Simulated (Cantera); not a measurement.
Charge: 1 mol CHF3, 0.15 mol F2, 2.5 mol H2, held at 1023.15 K and 300 Torr.

Method: chemical equilibrium by Gibbs-energy minimisation in Cantera with the NASA 1993 tables (ideal gas, pure condensed phases). Candidate condensed phases: C, C6H6, C7H8, C8H18; 95 gas species. Equilibrium is a limit: real reactors are often held back by kinetics, nucleation or transport.

Base state: HF 0.711, H2 0.286, CH4 0.00245 (mole fractions); condensed: C(graphite).

### Question
What changes in the equilibrium state with this change: temperature from 1023.15 K to 2973.15 K?

### Answer
| species | before | after |
|---|---|---|
| HF | 0.711 | 0.668 |
| H2 | 0.286 | 0.210 |
| H | 3.51e-9 | 0.105 |
| C2H2 (acetylene) | <1e-9 | 0.0121 |
| F | <1e-9 | 0.00198 |
| C2H | <1e-9 | 0.00100 |
| C3 | <1e-9 | 0.000584 |
| C(graphite), mol | 0.989 | 0.854 |
